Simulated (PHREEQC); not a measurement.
PHREEQC input (ion-association model, phreeqc.dat):

```
SOLUTION 1
  temp 25
  units mol/kgw
  pH 7 charge
  F 0.758
  N(-3) 0.259
  Si 0.12
  B 5.6e-05
END
```

Output (species under 1e-10 mol/kgw left out):

```
Initial solution 1.

-----------------------------Solution composition------------------------------

	Elements           Molality       Moles

	B                 5.600e-05   5.600e-05
	F                 7.580e-01   7.580e-01
	N(-3)             2.590e-01   2.590e-01
	Si                1.200e-01   1.200e-01

----------------------------Description of solution----------------------------

                                       pH  =   3.018      Charge balance
                                       pe  =   4.000
    Specific Conductance (µS/cm,  25°C)  = 15273
                        Density (g/cm³)  =   1.00904
                               Volume (L)  =   1.01331
                        Activity of water  =   0.993
                 Ionic strength (mol/kgw)  =   3.802e-01
                       Mass of water (kg)  =   1.000e+00
                 Total alkalinity (eq/kg)  =  -4.990e-01
                       Temperature (°C)  =  25.00
                  Electrical balance (eq)  =  -1.876e-09
 Percent error, 100*(Cat-|An|)/(Cat+|An|)  =  -0.00
                               Iterations  =  15
                                  Total H  = 1.120673e+02
                                  Total O  = 5.550622e+01

----------------------------Distribution of species----------------------------

                                               Log       Log       Log    mole V
   Species          Molality    Activity  Molality  Activity     Gamma  cm³/mol

   H+              1.241e-03   9.602e-04    -2.906    -3.018    -0.111      0.00
   H2O             5.551e+01   9.929e-01     1.744    -0.003     0.000     18.07
B             5.600e-05
   BF4-            5.479e-05   4.003e-05    -4.261    -4.398    -0.136     (0)
   BF3OH-          1.117e-06   8.163e-07    -5.952    -6.088    -0.136     (0)
   BF2(OH)2-       8.467e-08   6.185e-08    -7.072    -7.209    -0.136     (0)
   H3BO3           8.868e-09   9.679e-09    -8.052    -8.014     0.038     39.23
F             7.580e-01
   SiF6-2          1.200e-01   2.846e-02    -0.921    -1.546    -0.625     44.78
   F-              1.901e-02   1.245e-02    -1.721    -1.905    -0.184     -0.77
   HF              1.642e-02   1.792e-02    -1.785    -1.747     0.038     12.50
   HF2-            1.172e-03   8.559e-04    -2.931    -3.068    -0.136     22.61
   BF4-            5.479e-05   4.003e-05    -4.261    -4.398    -0.136     (0)
   BF3OH-          1.117e-06   8.163e-07    -5.952    -6.088    -0.136     (0)
   BF2(OH)2-       8.467e-08   6.185e-08    -7.072    -7.209    -0.136     (0)
N(-3)         2.590e-01
   NH4+            2.590e-01   1.601e-01    -0.587    -0.795    -0.209     18.34
   NH3             8.708e-08   9.504e-08    -7.060    -7.022     0.038     24.42
Si            1.200e-01
   SiF6-2          1.200e-01   2.846e-02    -0.921    -1.546    -0.625     44.78
   H4SiO4          5.298e-09   5.783e-09    -8.276    -8.238     0.038     52.08

------------------------------Saturation indices-------------------------------

  Phase               SI** log IAP   log K(298 K,   1 atm)

  Chalcedony       -4.68     -8.23   -3.55  SiO2
  H2(g)           -14.08    -17.19   -3.10  H2
  H2O(g)           -1.51     -0.00    1.50  H2O
  NH3(g)           -8.82     -7.02    1.80  NH3
  O2(g)           -55.12    -58.02   -2.89  O2
  Quartz           -4.25     -8.23   -3.98  SiO2
  SiO2(a)          -5.52     -8.23   -2.71  SiO2

**For a gas, SI = log10(fugacity). Fugacity = pressure * phi / 1 atm.
  For ideal gases, phi = 1.
```

Precipitation was switched off in this run. SiF6-2 is the database's only silicon fluoride. Real BF4- forms and hydrolyses slowly; the run takes it at equilibrium. Rows of some solids may be left out of the saturation table. The pe isn't typed and stays at its default of 4, so the indices of metals, sulfur and redox gases mean little. The printed conductance leaves out ions that have no diffusion coefficient in the database.
